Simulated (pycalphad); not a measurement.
Effect of Si content in Ti-V-Si

CALPHAD calculation (pycalphad, COST 507 light-alloy database (1999)), 1 atm. The data set is of 1999 and partly superseded. Not assessed as a whole: an extrapolation from subsystems, which can miss ternary compounds. Amounts are mole fractions of atoms. Kinetics are ignored, which matters at the lower temperatures.

Task: One of these alloys has its liquidus at 1934 °C, its solidus at 1338 °C, and holds SITI3 0.84, SI3TI5 0.16, bcc under 0.01 at 402 °C. Which?
A) Ti-0.38V-3.36Si (at.%)
B) Ti-0.38V-13.43Si (at.%)
C) Ti-0.38V-26.86Si (at.%)

Result: C, Ti-0.38V-26.86Si (at.%). The others: Ti-0.38V-3.36Si (at.%), liquidus 1608, solidus 1389; Ti-0.38V-13.43Si (at.%), liquidus 1358, solidus 1339

Database names, with the compositions (at.%) that they take in these runs: SITI3: Ti 75 Si 25; SI3TI5: Ti 63 Si 36.
